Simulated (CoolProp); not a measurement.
The fluid at 298.15 K and 4.99 MPa (liquid) is heated at constant pressure to 315.2 K. The same conditions are run with several fluids, on thermodynamics alone (safety and materials aside).

Values from CoolProp's reference Helmholtz-energy equation of state of each fluid (C3F8 (R218): Lemmon 2006; R1123: Akasaka 2020; R113: Marx 1992; R21: Platzer 1990; chlorine: Thol 2021). The equations of Platzer and Polt are older, rougher fits.

| fluid | heat (kJ/kg) | final density (kg/m³) |
|---|---|---|
| C3F8 (R218) | 19.3 | 1290 |
| R1123 | 29.1 | 929 |
| R113 | 15.7 | 1540 |
| R21 | 18.0 | 1340 |
| chlorine | 16.9 | 1350 |
